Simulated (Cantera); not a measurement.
Standard-state values (1 bar) from the NASA 1993 polynomials, evaluated with Cantera. Values are per mole of reaction as written; species without (g) are pure solids or liquids, kept so even where they would boil at 1 bar. TiO: taken at fixed stoichiometry.

4 TiO + 3 NO(g) ⇌ 3 N(g) + Ti4O7

| T (K) | ΔH° (kJ) | ΔS° (J/K) | ΔG° (kJ) | log10 K |
|---|---|---|---|---|
| 723 | -75.4 | -83.6 | -14.9 | 1.08 |
| 798 | ___ | ___ | ___ | ___ |
| 873 | ___ | ___ | ___ | ___ |
| 948 | -69.2 | -76.1 | 3.0 | -0.16 |
| 1023 | ___ | ___ | ___ | ___ |
| 1098 | -66.6 | -73.5 | 14.2 | -0.67 |

Q: Fill in the missing entries.

A: 
- 798, ΔH° (kJ): -73.1
- 798, ΔS° (J/K): -80.6
- 798, ΔG° (kJ): -8.8
- 798, log10 K: 0.57
- 873, ΔH° (kJ): -71.0
- 873, ΔS° (J/K): -78.1
- 873, ΔG° (kJ): -2.8
- 873, log10 K: 0.17
- 1023, ΔH° (kJ): -67.7
- 1023, ΔS° (J/K): -74.6
- 1023, ΔG° (kJ): 8.6
- 1023, log10 K: -0.44
